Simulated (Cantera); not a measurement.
Feed: 1 mol C₂H₂, 1.1 mol O₂, 21 mol N₂, equilibrated at 452 °C and 0.100 bar.

These are equilibrium values from Cantera (NASA tables, ideal gas, pure condensed phases), not measurements of a reactor. Candidate condensed phases: C, C₆H₆, C₇H₈, C₈H₁₈, H₂O; 136 gas species. Rates play no part.

### Question
What is the equilibrium state?

### Answer
| Property | Result |
|---|---|
| x(N₂) | 0.907 |
| x(CO₂) | 0.0349 |
| x(H₂) | 0.0324 |
| x(CO) | 0.0155 |
| x(H₂O) | 0.00968 |
| x(CH₄) | 0.000539 |
| x(NH₃) | 3.81e-6 |
| n(C(graphite)) | 0.820 mol |
| gas amount | 23.16 mol |
